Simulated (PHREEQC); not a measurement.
Part of a PHREEQC output (ion-association model, phreeqc.dat) (species under 1e-09 mol/kgw left out):

```
Initial solution 1.

-----------------------------Solution composition------------------------------

	Elements           Molality       Moles

	N(5)              2.200e-02   2.200e-02
	P                 1.800e-03   1.800e-03

----------------------------Description of solution----------------------------

                                       pH  =   1.703      Charge balance
                                       pe  =   4.000
    Specific Conductance (µS/cm,  41°C)  = 11823
                        Density (g/cm³)  =   0.99263
                               Volume (L)  =   1.00900
                        Activity of water  =   0.999
                 Ionic strength (mol/kgw)  =   2.245e-02
                       Mass of water (kg)  =   1.000e+00
                 Total alkalinity (eq/kg)  =  -2.380e-02
                       Temperature (°C)  =  41.00
                  Electrical balance (eq)  =  -1.441e-15
 Percent error, 100*(Cat-|An|)/(Cat+|An|)  =  -0.00
                               Iterations  =  10
                                  Total H  = 1.110398e+02
                                  Total O  = 5.557942e+01

----------------------------Distribution of species----------------------------

                                               Log       Log       Log    mole V
   Species          Molality    Activity  Molality  Activity     Gamma  cm³/mol

   H+              2.245e-02   1.981e-02    -1.649    -1.703    -0.054      0.00
   H2O             5.551e+01   9.992e-01     1.744    -0.000     0.000     18.16
N(5)          2.200e-02
   NO3-            2.200e-02   1.879e-02    -1.658    -1.726    -0.068     30.82
P             1.800e-03
   H3PO4           1.352e-03   1.359e-03    -2.869    -2.867     0.002     48.11
   H2PO4-          4.484e-04   3.887e-04    -3.348    -3.410    -0.062     32.95
   HPO4-2          2.371e-09   1.327e-09    -8.625    -8.877    -0.252      6.51

------------------------------Saturation indices-------------------------------

  Phase               SI** log IAP   log K(314 K,   1 atm)

  H2(g)           -11.49    -14.62   -3.13  H2
  H2O(g)           -1.12     -0.00    1.12  H2O
  O2(g)           -55.25    -58.24   -2.99  O2

**For a gas, SI = log10(fugacity). Fugacity = pressure * phi / 1 atm.
  For ideal gases, phi = 1.
```

Q: What share of the P does its main species hold, and what mean charge does dissolved P carry?

A: H3PO4 holds 75 % of the P; over all its species the charge per P is -0.25.

No solid was allowed to form. Away from 25 °C the constants follow the database's enthalpies or fits; those with neither stay at their 25 °C values. Rows of some solids may be left out of the saturation table. The pe isn't typed and stays at its default of 4, so the indices of metals, sulfur and redox gases mean little. Solids whose constants lack an enthalpy keep their 25 °C log K in the table.
